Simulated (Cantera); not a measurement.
**Adiabatic ignition**

An adiabatic, constant-pressure homogeneous reactor starts with 3.97 % C2H4, 20.2 % O2, 75.9 % N2, equivalence ratio 0.59, at 1248 K and 10.0 bar.

Cantera simulation using GRI-Mech 3.0 (53 species, 325 reactions); the numbers are that mechanism's predictions, not measurements. GRI-Mech 3.0 was tuned for natural gas; its chemistry of ethylene as a main component is partial and can be far from experiment.

```json
[
 {"t (s)": "3.00e-6", "T (K)": "1248", "x C2H4": "0.0397", "x O2": "0.202", "x NO2": "<1e-12", "x H2": "9.83e-9", "x CH2": "<1e-12", "x OH": "<1e-12"},
 {"t (s)": "7.83e-6", "T (K)": "1248", "x C2H4": "0.0397", "x O2": "0.202", "x NO2": "<1e-12", "x H2": "2.57e-8", "x CH2": "<1e-12", "x OH": "<1e-12"},
 {"t (s)": "2.04e-5", "T (K)": "1248", "x C2H4": "0.0397", "x O2": "0.202", "x NO2": "<1e-12", "x H2": "6.70e-8", "x CH2": "<1e-12", "x OH": "1.69e-12"},
 {"t (s)": "5.33e-5", "T (K)": "1248", "x C2H4": "0.0397", "x O2": "0.202", "x NO2": "<1e-12", "x H2": "1.75e-7", "x CH2": "<1e-12", "x OH": "5.87e-12"},
 {"t (s)": "0.000139", "T (K)": "1248", "x C2H4": "0.0397", "x O2": "0.202", "x NO2": "<1e-12", "x H2": "4.63e-7", "x CH2": "<1e-12", "x OH": "8.91e-11"},
 {"t (s)": "0.000363", "T (K)": "2532", "x C2H4": "<1e-12", "x O2": "0.0820", "x NO2": "4.55e-7", "x H2": "0.000592", "x CH2": "<1e-12", "x OH": "0.00623"},
 {"t (s)": "0.000949", "T (K)": "2529", "x C2H4": "<1e-12", "x O2": "0.0808", "x NO2": "4.32e-6", "x H2": "0.000576", "x CH2": "<1e-12", "x OH": "0.00609"},
 {"t (s)": "0.00248", "T (K)": "2521", "x C2H4": "<1e-12", "x O2": "0.0786", "x NO2": "1.17e-5", "x H2": "0.000563", "x CH2": "<1e-12", "x OH": "0.00591"},
 {"t (s)": "0.00646", "T (K)": "2512", "x C2H4": "<1e-12", "x O2": "0.0762", "x NO2": "1.99e-5", "x H2": "0.000549", "x CH2": "<1e-12", "x OH": "0.00571"},
 {"t (s)": "0.0169", "T (K)": "2509", "x C2H4": "<1e-12", "x O2": "0.0754", "x NO2": "2.27e-5", "x H2": "0.000544", "x CH2": "<1e-12", "x OH": "0.00564"},
 {"t (s)": "0.0440", "T (K)": "2509", "x C2H4": "<1e-12", "x O2": "0.0753", "x NO2": "2.28e-5", "x H2": "0.000544", "x CH2": "<1e-12", "x OH": "0.00564"},
 {"t (s)": "0.115", "T (K)": "2509", "x C2H4": "<1e-12", "x O2": "0.0753", "x NO2": "2.28e-5", "x H2": "0.000544", "x CH2": "<1e-12", "x OH": "0.00564"},
 {"t (s)": "0.300", "T (K)": "2509", "x C2H4": "<1e-12", "x O2": "0.0753", "x NO2": "2.28e-5", "x H2": "0.000544", "x CH2": "<1e-12", "x OH": "0.00564"}
]
```
x: mole fraction; the columns are a selection and need not sum to one.

| Property | Result |
|---|---|
| time of steepest temperature rise | 0.314 ms |
| temperature at 0.300 s | 2509 K |
| equilibrium temperature | 2509 K |
| x(C2H4) at 0.300 s | <1e-12 (gas-phase equilibrium <1e-12) |
| x(O2) at 0.300 s | 0.0753 (gas-phase equilibrium 0.0753) |
| x(NO2) at 0.300 s | 2.28e-5 (gas-phase equilibrium 2.28e-5) |
